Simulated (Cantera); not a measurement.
What does this Cantera script print?

```python
import numpy as np
import cantera as ct

gas_names = """
    C CN CO CO2 C2 CCN CNC C2N2 C2O C3 C3O2 C4 C4N2 C5 N NCO NO NO2 NO3 N2 N2O O O2 O3 Si SiC SiC2 SiN
    SiO SiO2 Si2 Si2C Si2N Si3
""".split()
cond_names = """
    C(gr) Si(cr) Si(L) SiC(b) SiO2(Lqz) SiO2(hqz) SiO2(L) Si2N2O(s) Si3N4(a)
""".split()


# ... load() reads the species with a 1 bar reference pressure and builds the phases ...
atoms = {
    'SiC': {'Si': 1, 'C': 1},
    'CO2': {'C': 1, 'O': 2},
    'N2': {'N': 2},
}
top_T = {'C(gr)': 4500, 'SiC(b)': 3050, 'Si2N2O(s)': 2100, 'Si3N4(a)': 2400}  # K; cautious upper limits of use, not melting points


# ... equilibrate(T, P, feed) seeds the gas with the atoms and calls Mixture.equilibrate('TP', solver="vcs", rtol=1e-11, max_steps=5000) ...
results = []
feed = {'SiC': 1, 'CO2': 0.55, 'N2': 5.4}  # mol
P = 83000  # Pa
for T in [1550, 1600, 1650, 1700, 1750, 1800, 1850, 1900, 1950, 2000, 2050]:
    mix = equilibrate(T, P, feed)
    results.append((T, P, feed, dict(zip(mix.species_names, mix.species_moles))))
    x = sorted(zip(gas.X, gas.species_names), reverse=True)
    print(f"T = {T:g} K  P = {P:g} Pa  gas = {mix.phase_moles(0):.4g} mol")
    print("   x: " + "  ".join(f"{s} {v:.3e}" for v, s in x if v > 0.0001))
    print("   condensed (mol): " + ("  ".join(f"{mix.phase(i).name} {mix.phase_moles(i):.4g}"
          for i in range(1, mix.n_phases) if mix.phase_moles(i) > 1e-12) or "none"))
```

Result:

```
T = 1550 K  P = 83000 Pa  gas = 5.5 mol
   x: N2 8.909e-01  CO 1.091e-01
   condensed (mol): C(gr) 0.95  Si2N2O(s) 0.5
T = 1600 K  P = 83000 Pa  gas = 5.5 mol
   x: N2 8.909e-01  CO 1.091e-01
   condensed (mol): C(gr) 0.95  Si2N2O(s) 0.5
T = 1650 K  P = 83000 Pa  gas = 5.5 mol
   x: N2 8.909e-01  CO 1.091e-01
   condensed (mol): C(gr) 0.9501  Si2N2O(s) 0.4999
T = 1700 K  P = 83000 Pa  gas = 5.5 mol
   x: N2 8.909e-01  CO 1.090e-01
   condensed (mol): C(gr) 0.9502  Si2N2O(s) 0.4998
T = 1750 K  P = 83000 Pa  gas = 5.501 mol
   x: N2 8.908e-01  CO 1.090e-01  SiO 1.573e-04
   condensed (mol): C(gr) 0.9504  Si2N2O(s) 0.4996
T = 1800 K  P = 83000 Pa  gas = 5.502 mol
   x: N2 8.908e-01  CO 1.089e-01  SiO 3.438e-04
   condensed (mol): C(gr) 0.9509  Si2N2O(s) 0.4991
T = 1850 K  P = 83000 Pa  gas = 5.634 mol
   x: N2 8.816e-01  CO 1.176e-01  SiO 7.517e-04
   condensed (mol): C(gr) 0.7574  SiC(b) 0.1298  Si2N2O(s) 0.433
T = 1900 K  P = 83000 Pa  gas = 6.15 mol
   x: N2 8.496e-01  CO 1.484e-01  SiO 2.021e-03
   condensed (mol): SiC(b) 0.6375  Si2N2O(s) 0.175
T = 1950 K  P = 83000 Pa  gas = 6.172 mol
   x: N2 8.484e-01  CO 1.470e-01  SiO 4.668e-03
   condensed (mol): SiC(b) 0.6429  Si2N2O(s) 0.1641
T = 2000 K  P = 83000 Pa  gas = 6.219 mol
   x: N2 8.457e-01  CO 1.440e-01  SiO 1.030e-02
   condensed (mol): SiC(b) 0.6547  Si2N2O(s) 0.1406
T = 2050 K  P = 83000 Pa  gas = 6.316 mol
   x: N2 8.404e-01  CO 1.379e-01  SiO 2.170e-02
   condensed (mol): SiC(b) 0.6789  Si2N2O(s) 0.0919
```

Method: chemical equilibrium by Gibbs-energy minimisation in Cantera with the NASA 1993 tables (ideal gas, pure condensed phases). Mutual solubility and eutectic melting of coexisting phases are not modelled.
